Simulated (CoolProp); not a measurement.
A single-stage vapour-compression cycle with acetone: evaporating at 300.15 K (dew point), condensing at 355.15 K (bubble point), superheat 8 K, subcooling 0 K, compressor efficiency 0.6, no pressure losses. Each further row changes one setting.

Values from CoolProp's reference Helmholtz-energy equation of state, Lemmon 2006. It is a short technical equation, of lower accuracy than the large ones.

| case | cooling COP | pressure ratio | discharge temperature (K) | refrigerating effect (kJ/kg) | volumetric capacity (kJ/m³) |
|---|---|---|---|---|---|
| as stated | 2.79 | 6.82 | 413.9 | 421 | 327 |
| evaporating temperature 305.15 K | 3.17 | 5.54 | 407.8 | 427 | 403 |
| condensing temperature 350.15 K | 3.12 | 5.89 | 405.8 | 432 | 336 |
| subcooling 5 K | 2.87 | 6.82 | 413.9 | 432 | 336 |
| superheat 18 K | 2.79 | 6.82 | 425.1 | 435 | 326 |
| compressor efficiency 0.5 | 2.33 | 6.82 | 431.3 | 421 | 327 |
